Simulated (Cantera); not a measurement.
A Cantera script and what it prints.

```python
import numpy as np
import cantera as ct

gas_names = """
    CL O3
""".split()
cond_names = """
    Fe2O3(s) FeCL3(s) FeCL3(L)
""".split()


# ... load() reads the species with a 1 bar reference pressure and builds the phases ...
species = {s.name: s for s in load("nasa_gas.yaml", gas_names) + load("nasa_condensed.yaml", cond_names)}
# Each term lists the table entries of one substance; the one whose range holds T is used.
reactions = {
    'Fe2O3 + 6 Cl(g) = O3(g) + 2 FeCl3':
        [(-1, ['Fe2O3(s)']), (-6, ['CL']), (1, ['O3']), (2, ['FeCL3(s)', 'FeCL3(L)'])],
}


def pick(names, T):
    return next(species[n] for n in names if species[n].thermo.min_temp <= T <= species[n].thermo.max_temp)


results = []
for label, terms in reactions.items():
    print(label)
    print("     T/K   dH/kJ  dS/(J/K)   dG/kJ   log10 K")
    for T in [300, 800, 850, 900, 950, 1000, 1050]:
        used = [(nu, pick(names, T)) for nu, names in terms]
        dH = sum(nu * s.thermo.h(T) for nu, s in used) / 1e6
        dS = sum(nu * s.thermo.s(T) for nu, s in used) / 1e3
        dG = dH - T * dS / 1e3
        logK = -dG * 1e6 / (ct.gas_constant * T * np.log(10))
        results.append((label, T, dH, dS, dG, logK, [s.name for _, s in used]))
        print(f"{T:8g} {dH:8.1f} {dS:8.1f} {dG:8.1f} {logK:8.2f}")
```

It prints:

```
Fe2O3 + 6 Cl(g) = O3(g) + 2 FeCl3
     T/K   dH/kJ  dS/(J/K)   dG/kJ   log10 K
     300   -559.5   -554.9   -393.0    68.43
     800   -463.5   -389.8   -151.6     9.90
     850   -462.2   -388.3   -132.2     8.12
     900   -461.1   -387.0   -112.8     6.55
     950   -459.7   -385.5    -93.5     5.14
    1000   -458.0   -383.8    -74.2     3.88
    1050   -456.0   -381.8    -55.1     2.74
```

Cantera with NASA thermochemical tables; ideal gases at 1 bar, condensed phases pure. Condensed species are held in their standard states even where they would react or evaporate.
